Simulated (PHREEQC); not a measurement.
A solution holds 9.3 mmol/kgw KOH, 0.12 mmol/kgw MgSO4 and 0.52 mmol/kgw NaCl, at 25 °C. Closed to the air; pH follows from the charge balance.

The numbers come from PHREEQC with the Pitzer model, pitzer.dat.

Problem. The ionic strength comes out as 0.0102 mol/kgw. What activity coefficients do Cl-, Mg+2, OH-, K+, MgOH+ get?

Solution. Cl- 0.90, Mg+2 0.63, OH- 0.90, K+ 0.90, MgOH+ 0.90. Single-ion values are on the MacInnes scale.

No solid was allowed to form. Examples of supersaturated solids here: Brucite. Others may be too. Complexes and solids missing from the database can't appear.
